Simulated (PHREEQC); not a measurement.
PHREEQC input (ion-association model, phreeqc.dat):

```
SOLUTION 1
  temp 20
  units mol/kgw
  pH 7 charge
  N(5) 0.0172
  Cd 0.0086
  Cl 0.166
  Mg 0.083
END
```

Output (species under 1e-12 mol/kgw left out):

```
Initial solution 1.

-----------------------------Solution composition------------------------------

	Elements           Molality       Moles

	Cd                8.600e-03   8.600e-03
	Cl                1.660e-01   1.660e-01
	Mg                8.300e-02   8.300e-02
	N(5)              1.720e-02   1.720e-02

----------------------------Description of solution----------------------------

                                       pH  =   5.961      Charge balance
                                       pe  =   4.000
    Specific Conductance (µS/cm,  20°C)  = 13734
                        Density (g/cm³)  =   1.00639
                               Volume (L)  =   1.00353
                        Activity of water  =   0.995
                 Ionic strength (mol/kgw)  =   2.584e-01
                       Mass of water (kg)  =   1.000e+00
                 Total alkalinity (eq/kg)  =   3.180e-17
                       Temperature (°C)  =  20.00
                  Electrical balance (eq)  =   1.053e-14
 Percent error, 100*(Cat-|An|)/(Cat+|An|)  =   0.00
                               Iterations  =   7
                                  Total H  = 1.110124e+02
                                  Total O  = 5.555782e+01

----------------------------Distribution of species----------------------------

                                               Log       Log       Log    mole V
   Species          Molality    Activity  Molality  Activity     Gamma  cm³/mol

   H+              1.387e-06   1.094e-06    -5.858    -5.961    -0.103      0.00
   OH-             9.052e-09   6.228e-09    -8.043    -8.206    -0.162     -3.62
   H2O             5.551e+01   9.955e-01     1.744    -0.002     0.000     18.05
Cd            8.600e-03
   CdCl+           5.426e-03   4.011e-03    -2.266    -2.397    -0.131      6.53
   CdCl2           1.693e-03   1.796e-03    -2.771    -2.746     0.026     23.14
   Cd+2            1.307e-03   3.902e-04    -2.884    -3.409    -0.525    -18.12
   CdCl3-          1.555e-04   1.149e-04    -3.808    -3.940    -0.131     73.59
   CdNO3+          1.783e-05   1.318e-05    -4.749    -4.880    -0.131     18.12
   CdOHCl          1.274e-06   1.352e-06    -5.895    -5.869     0.026     (0)
   CdOH+           2.740e-08   2.025e-08    -7.562    -7.694    -0.131     (0)
   Cd2OH+3         6.257e-10   4.123e-11    -9.204   -10.385    -1.181     (0)
   Cd(OH)2         1.359e-12   1.443e-12   -11.867   -11.841     0.026     (0)
Cl            1.660e-01
   Cl-             1.567e-01   1.095e-01    -0.805    -0.961    -0.156     18.33
   CdCl+           5.426e-03   4.011e-03    -2.266    -2.397    -0.131      6.53
   CdCl2           1.693e-03   1.796e-03    -2.771    -2.746     0.026     23.14
   CdCl3-          1.555e-04   1.149e-04    -3.808    -3.940    -0.131     73.59
   CdOHCl          1.274e-06   1.352e-06    -5.895    -5.869     0.026     (0)
Mg            8.300e-02
   Mg+2            8.300e-02   2.717e-02    -1.081    -1.566    -0.485    -20.68
   MgOH+           7.534e-08   5.670e-08    -7.123    -7.246    -0.123     (0)
N(5)          1.720e-02
   NO3-            1.718e-02   1.158e-02    -1.765    -1.936    -0.171     29.44
   CdNO3+          1.783e-05   1.318e-05    -4.749    -4.880    -0.131     18.12

------------------------------Saturation indices-------------------------------

  Phase               SI** log IAP   log K(293 K,   1 atm)

  Cd(OH)2          -5.14      8.51   13.65  Cd(OH)2
  H2(g)           -19.96    -23.05   -3.09  H2
  H2O(g)           -1.64     -0.00    1.63  H2O
  O2(g)           -45.07    -47.93   -2.85  O2

**For a gas, SI = log10(fugacity). Fugacity = pressure * phi / 1 atm.
  For ideal gases, phi = 1.
```

No solid was allowed to form. Rows of some solids may be left out of the saturation table. The pe isn't typed and stays at its default of 4, so the indices of metals, sulfur and redox gases mean little.
